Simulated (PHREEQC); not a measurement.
# Ultrapure water in contact with air or piping

Model water analysis in mg/kgw, 20 °C, pH 6.45, pe 8.1: Na 0.00723; K 0.00394; Ca 0.00825; Mg 0.00588; Cl 0.0256; S(6) as SO4 0.00887; Alkalinity as HCO3 0.0276; O(0) (dissolved oxygen) 1.55e-05; Cu(2) 0.00032; Si as SiO2 1.03e-05; Zn 6.57e-05; Pb 4.37e-05; Cd 0.00103.

Valence states are taken as typed.

Computed with PHREEQC (ion-association model, wateq4f.dat).

**Question.** Give the saturation index SI = log(IAP/K) of Cu(OH)2 (Cu(OH)2), Pb(OH)2 (Pb(OH)2), Otavite (CdCO3), before anything precipitates. Which could form?

**Answer.** Cu(OH)2 -4.31; Pb(OH)2 -5.13; Otavite -5.97. All of them are undersaturated.

The database's constant for dissolved Cu(OH)2 is higher than later reviews accept.
